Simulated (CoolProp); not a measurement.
A single-stage vapour-compression cycle with the fluid: evaporating at 303.15 K (dew point), condensing at 356.15 K (bubble point), superheat 10 K, subcooling 8 K, compressor efficiency 0.65, no pressure losses. The same conditions are run with several fluids, on thermodynamics alone (safety and materials aside).

Values from CoolProp's reference Helmholtz-energy equation of state of each fluid (n-butane: Bücker 2006; R141b: Lemmon 2006; R113: Marx 1992; R1336mzz(E): Akasaka 2023; isopentane: Lemmon 2006; cyclohexane: Zhou 2014).

| fluid | cooling COP | pressure ratio | discharge temperature (K) | refrigerating effect (kJ/kg) | volumetric capacity (kJ/m³) |
|---|---|---|---|---|---|
| n-butane | ___ | ___ | 369.6 | 257 | ___ |
| R141b | 3.25 | ___ | 385.0 | ___ | ___ |
| R113 | 3.18 | 5.27 | 369.3 | 114 | 456 |
| R1336mzz(E) | 2.82 | 4.44 | 364.4 | 92.0 | 1450 |
| isopentane | 3.08 | 4.50 | 363.7 | 250 | 787 |
| cyclohexane | 3.30 | ___ | 378.0 | 313 | 166 |

Complete the blanks.


- n-butane, cooling COP: 3.01
- n-butane, pressure ratio: 3.81
- n-butane, volumetric capacity (kJ/m³): 1750
- R141b, pressure ratio: 4.82
- R141b, refrigerating effect (kJ/kg): 178
- R141b, volumetric capacity (kJ/m³): 778
- cyclohexane, pressure ratio: 6.68
